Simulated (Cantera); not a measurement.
A freely propagating, adiabatic, planar premixed flame of C2H6 : O2 : N2 = 1 : 3.5 : 13.2 (molar parts), unburnt at 425 K and 0.286 atm; mixture-averaged transport, grid criteria slope 0.08 and curve 0.16, no radiation.

Cantera simulation using GRI-Mech 3.0 (53 species, 325 reactions); the numbers are that mechanism's predictions, not measurements. Burning velocities carry a grid error of a few per cent, more on coarse grids.

**Question.** Predict: laminar burning velocity; thermal thickness; peak x(CH2O); peak x(HCO); peak x(C2H).

**Answer.** 
```
Property                      Value
------------------------  ---------
laminar burning velocity  90.3 cm/s
thermal thickness          0.993 mm
peak x(CH2O)                0.00193
peak x(HCO)                 9.98e-5
peak x(C2H)                 1.83e-6
```
